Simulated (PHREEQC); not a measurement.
Predominance of Ag at 25 °C: total Ag 0.004 mol/kgw, F 0.00033, in an inert sodium salt; pH is set by adding NaOH or an inert acid, and the ionic strength runs from 0.018 to 0.15 mol/kgw over the map. No CO2 enters from the air. The second axis is pe, inside the stability field of water, with full redox equilibrium. Solids allowed: Ag2O, AgMetal. Others were left out.  Each point names the form that holds most of the Ag.

All values are PHREEQC results (ion-association model, wateq4f.dat), not measurements.

**Question.** Which form predominates at each of these points? (1) pH 8, pe 8 (Eh 0.47 V); (2) pH 3, pe 5 (Eh 0.30 V); (3) pH 2, pe 17 (Eh 1.01 V); (4) pH 1, pe 12 (Eh 0.71 V).

**Answer.** (1) AgMetal (solid); (2) AgMetal (solid); (3) Ag+; (4) Ag+.

Phases and species missing from the database can't appear, and slow reactions may keep a real system off this map.
